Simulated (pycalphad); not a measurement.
## Effect of Si content in Ti-Si

All values are pycalphad results on the COST 507 light-alloy database (1999) (1 atm), not direct measurements. The data set is of 1999 and partly superseded. Phase fractions are per mole of atoms. Kinetics are ignored, which matters at the lower temperatures.

Question: One of these alloys has its liquidus at 2121 °C, its solidus at 2106 °C, and holds SI3TI5 1.00 at 727 °C. Which?
A) Ti-76.1Si (at.%)
B) Ti-38.05Si (at.%)
C) Ti-57.07Si (at.%)

Answer: B, Ti-38.05Si (at.%). The others: Ti-57.07Si (at.%), liquidus 1711, solidus 1474; Ti-76.1Si (at.%), liquidus 1410, solidus 1331

Database names, with the compositions (at.%) that they take in these runs: SI3TI5: Ti 62 Si 38.
